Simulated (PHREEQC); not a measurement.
PHREEQC input (ion-association model, wateq4f.dat):

```
SOLUTION 1
  temp 25
  units mmol/kgw
  pH 7 charge
  I 36
  Na 36
  C(4) 1 CO2(g) -1
END
```

Output (species under 1e-10 mol/kgw left out):

```
Initial solution 1.

-----------------------------Solution composition------------------------------

	Elements           Molality       Moles

	C(4)              3.422e-03   3.422e-03  Equilibrium with CO2(g)
	I                 3.600e-02   3.600e-02
	Na                3.600e-02   3.600e-02

----------------------------Description of solution----------------------------

                                       pH  =   4.402      Charge balance
                                       pe  =   4.000
                        Activity of water  =   0.999
                 Ionic strength (mol/kgw)  =   3.605e-02
                       Mass of water (kg)  =   1.000e+00
                 Total alkalinity (eq/kg)  =  -1.556e-16
                       Total CO2 (mol/kg)  =   3.422e-03
                       Temperature (°C)  =  25.00
                  Electrical balance (eq)  =   1.510e-16
 Percent error, 100*(Cat-|An|)/(Cat+|An|)  =   0.00
                               Iterations  =   6
                                  Total H  = 1.110125e+02
                                  Total O  = 5.551311e+01

----------------------------Distribution of species----------------------------

                                               Log       Log       Log    mole V
   Species          Molality    Activity  Molality  Activity     Gamma  cm³/mol

   H+              4.572e-05   3.964e-05    -4.340    -4.402    -0.062      0.00
   OH-             3.029e-10   2.522e-10    -9.519    -9.598    -0.079     (0)
   H2O             5.551e+01   9.987e-01     1.744    -0.001     0.000     18.07
C(4)          3.422e-03
   CO2             3.376e-03   3.405e-03    -2.472    -2.468     0.004     (0)
   HCO3-           4.508e-05   3.815e-05    -4.346    -4.418    -0.072     (0)
   NaHCO3          6.448e-07   6.502e-07    -6.191    -6.187     0.004     (0)
I             3.600e-02
   I-              3.600e-02   3.023e-02    -1.444    -1.520    -0.076     (0)
Na            3.600e-02
   Na+             3.600e-02   3.030e-02    -1.444    -1.518    -0.075     (0)
   NaHCO3          6.448e-07   6.502e-07    -6.191    -6.187     0.004     (0)

------------------------------Saturation indices-------------------------------

  Phase               SI** log IAP   log K(298 K,   1 atm)

  CO2(g)           -1.00     -2.47   -1.47  CO2
  H2(g)           -16.80    -19.95   -3.15  H2
  H2O(g)           -1.51     -0.00    1.51  H2O
  Nahcolite        -5.39     -5.94   -0.55  NaHCO3
  Natron          -12.08    -13.39   -1.31  Na2CO3:10H2O
  O2(g)           -49.58    -52.47   -2.89  O2
  Thermonatrite   -13.51    -13.38    0.12  Na2CO3:H2O
  Trona           -18.53    -19.32   -0.80  NaHCO3:Na2CO3:2H2O

**For a gas, SI = log10(fugacity). Fugacity = pressure * phi / 1 atm.
  For ideal gases, phi = 1.
```

This is a speciation only: nothing precipitates in the calculation. Rows of some solids may be left out of the saturation table. The pe isn't typed and stays at its default of 4, so the indices of metals, sulfur and redox gases mean little.
